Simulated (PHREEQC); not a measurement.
Part of a PHREEQC output (ion-association model, wateq4f.dat) (species under 1e-09 mol/kgw left out):

```
Initial solution 1.

-----------------------------Solution composition------------------------------

	Elements           Molality       Moles

	Cl                2.780e-02   2.780e-02
	F                 3.100e-04   3.100e-04
	Fe(2)             9.500e-03   9.500e-03
	Na                1.731e-02   1.731e-02
	S(6)              9.500e-03   9.500e-03
	Zn                5.400e-03   5.400e-03

----------------------------Description of solution----------------------------

                                       pH  =   5.776      Charge balance
                                       pe  =   4.000
                        Activity of water  =   0.999
                 Ionic strength (mol/kgw)  =   5.864e-02
                       Mass of water (kg)  =   1.000e+00
                 Total alkalinity (eq/kg)  =   3.878e-15
                       Temperature (°C)  =  25.00
                  Electrical balance (eq)  =   1.845e-15
 Percent error, 100*(Cat-|An|)/(Cat+|An|)  =   0.00
                               Iterations  =   5
                                  Total H  = 1.110124e+02
                                  Total O  = 5.554422e+01

----------------------------Distribution of species----------------------------

                                               Log       Log       Log    mole V
   Species          Molality    Activity  Molality  Activity     Gamma  cm³/mol

   H+              1.978e-06   1.676e-06    -5.704    -5.776    -0.072      0.00
   OH-             7.451e-09   5.965e-09    -8.128    -8.224    -0.097     (0)
   H2O             5.551e+01   9.989e-01     1.744    -0.000     0.000     18.07
Cl            2.780e-02
   Cl-             2.752e-02   2.208e-02    -1.560    -1.656    -0.096     (0)
   ZnCl+           1.368e-04   1.103e-04    -3.864    -3.958    -0.094     (0)
   FeCl+           1.322e-04   1.079e-04    -3.879    -3.967    -0.088     (0)
   ZnCl2           2.515e-06   2.549e-06    -5.599    -5.594     0.006     (0)
   ZnOHCl          7.975e-07   8.083e-07    -6.098    -6.092     0.006     (0)
   ZnCl3-          7.836e-08   6.316e-08    -7.106    -7.200    -0.094     (0)
   ZnCl4-2         1.577e-09   6.989e-10    -8.802    -9.156    -0.353     (0)
F             3.100e-04
   F-              2.900e-04   2.321e-04    -3.538    -3.634    -0.097     (0)
   FeF+            1.012e-05   8.218e-06    -4.995    -5.085    -0.090     (0)
   ZnF+            7.493e-06   6.084e-06    -5.125    -5.216    -0.090     (0)
   NaF             1.832e-06   1.857e-06    -5.737    -5.731     0.006     (0)
   HF              5.758e-07   5.836e-07    -6.240    -6.234     0.006     (0)
Fe(2)         9.500e-03
   Fe+2            7.646e-03   3.540e-03    -2.117    -2.451    -0.334     (0)
   FeSO4           1.711e-03   1.734e-03    -2.767    -2.761     0.006     (0)
   FeCl+           1.322e-04   1.079e-04    -3.879    -3.967    -0.088     (0)
   FeF+            1.012e-05   8.218e-06    -4.995    -5.085    -0.090     (0)
   FeOH+           8.176e-07   6.671e-07    -6.087    -6.176    -0.088     (0)
   FeHSO4+         2.353e-08   1.911e-08    -7.628    -7.719    -0.090     (0)
Na            1.731e-02
   Na+             1.707e-02   1.390e-02    -1.768    -1.857    -0.089     (0)
   NaSO4-          2.341e-04   1.919e-04    -3.631    -3.717    -0.086     (0)
   NaF             1.832e-06   1.857e-06    -5.737    -5.731     0.006     (0)
S(6)          9.500e-03
   SO4-2           6.249e-03   2.754e-03    -2.204    -2.560    -0.356     (0)
   FeSO4           1.711e-03   1.734e-03    -2.767    -2.761     0.006     (0)
   ZnSO4           1.182e-03   1.198e-03    -2.927    -2.922     0.006     (0)
   NaSO4-          2.341e-04   1.919e-04    -3.631    -3.717    -0.086     (0)
   Zn(SO4)2-2      6.170e-05   2.682e-05    -4.210    -4.571    -0.362     (0)
   HSO4-           5.535e-07   4.489e-07    -6.257    -6.348    -0.091     (0)
   FeHSO4+         2.353e-08   1.911e-08    -7.628    -7.719    -0.090     (0)
Zn            5.400e-03
   Zn+2            4.007e-03   1.855e-03    -2.397    -2.732    -0.334     (0)
   ZnSO4           1.182e-03   1.198e-03    -2.927    -2.922     0.006     (0)
   ZnCl+           1.368e-04   1.103e-04    -3.864    -3.958    -0.094     (0)
   Zn(SO4)2-2      6.170e-05   2.682e-05    -4.210    -4.571    -0.362     (0)
   ZnF+            7.493e-06   6.084e-06    -5.125    -5.216    -0.090     (0)
   ZnCl2           2.515e-06   2.549e-06    -5.599    -5.594     0.006     (0)
   ZnOH+           1.493e-06   1.212e-06    -5.826    -5.916    -0.090     (0)
   ZnOHCl          7.975e-07   8.083e-07    -6.098    -6.092     0.006     (0)
   ZnCl3-          7.836e-08   6.316e-08    -7.106    -7.200    -0.094     (0)
   Zn(OH)2         8.183e-09   8.294e-09    -8.087    -8.081     0.006     (0)
   ZnCl4-2         1.577e-09   6.989e-10    -8.802    -9.156    -0.353     (0)

------------------------------Saturation indices-------------------------------

  Phase               SI** log IAP   log K(298 K,   1 atm)

  Bianchite        -3.53     -5.29   -1.76  ZnSO4:6H2O
  Goslarite        -3.33     -5.29   -1.96  ZnSO4:7H2O
  H2(g)           -19.55    -22.70   -3.15  H2
  H2O(g)           -1.51     -0.00    1.51  H2O
  Halite           -5.09     -3.51    1.58  NaCl
  Melanterite      -2.81     -5.01   -2.21  FeSO4:7H2O
  Mirabilite       -5.16     -6.28   -1.11  Na2SO4:10H2O
  O2(g)           -44.09    -46.98   -2.89  O2
  Thenardite       -6.09     -6.27   -0.18  Na2SO4
  Zincite(c)       -2.32      8.82   11.14  ZnO
  Zincosite        -8.30     -5.29    3.01  ZnSO4
  Zn(OH)2-a        -3.63      8.82   12.45  Zn(OH)2
  Zn(OH)2-b        -2.93      8.82   11.75  Zn(OH)2
  Zn(OH)2-c        -3.38      8.82   12.20  Zn(OH)2
  Zn(OH)2-e        -2.68      8.82   11.50  Zn(OH)2
  Zn(OH)2-g        -2.89      8.82   11.71  Zn(OH)2
  Zn2(OH)2SO4      -3.97      3.53    7.50  Zn2(OH)2SO4
  Zn2(OH)3Cl       -4.99     10.21   15.20  Zn2(OH)3Cl
  Zn3O(SO4)2      -20.78     -1.76   19.02  ZnO:2ZnSO4
  Zn4(OH)6SO4      -7.24     21.16   28.40  Zn4(OH)6SO4
  Zn5(OH)8Cl2      -9.27     29.23   38.50  Zn5(OH)8Cl2
  ZnCl2           -13.07     -6.04    7.03  ZnCl2
  ZnF2             -8.48    -10.00   -1.52  ZnF2
  ZnMetal         -36.49    -10.73   25.76  Zn
  ZnO(a)           -2.49      8.82   11.31  ZnO
  ZnSO4:H2O        -4.72     -5.29   -0.57  ZnSO4:H2O

**For a gas, SI = log10(fugacity). Fugacity = pressure * phi / 1 atm.
  For ideal gases, phi = 1.
```

Question: What share of the F does its main species hold, and what mean charge does dissolved F carry?

Answer: F- holds 94 % of the F; over all its species the charge per F is -0.88.

This is a speciation only: nothing precipitates in the calculation. Fluoro complexes past AlF4- and FeF3 are missing from the database. Rows of some solids may be left out of the saturation table. The pe isn't typed and stays at its default of 4, so the indices of metals, sulfur and redox gases mean little.
